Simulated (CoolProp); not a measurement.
The fluid at 293.15 K and 18.9 MPa (liquid) is heated at constant pressure to 406.7 K. The same conditions are run with several fluids, on thermodynamics alone (safety and materials aside).

Computed with CoolProp (reference Helmholtz-energy equation of state of each fluid (CHF3 (R23): Penoncello 2003; propane: Lemmon 2009; R114: Platzer 1990; R11: Jacobsen 1992; benzene: Thol 2012)). The equations of Platzer and Polt are older, rougher fits.

Problem. Rank CHF3 (R23), propane, R114, R11, benzene by heat (kJ/kg), highest first.

Solution. propane (312), benzene (211), CHF3 (R23) (175), R114 (114), R11 (101)

| fluid | final phase | final density (kg/m³) |
|---|---|---|
| CHF3 (R23) | supercritical | 546 |
| propane | supercritical | 397 |
| R114 | liquid | 1250 |
| R11 | liquid | 1280 |
| benzene | liquid | 781 |
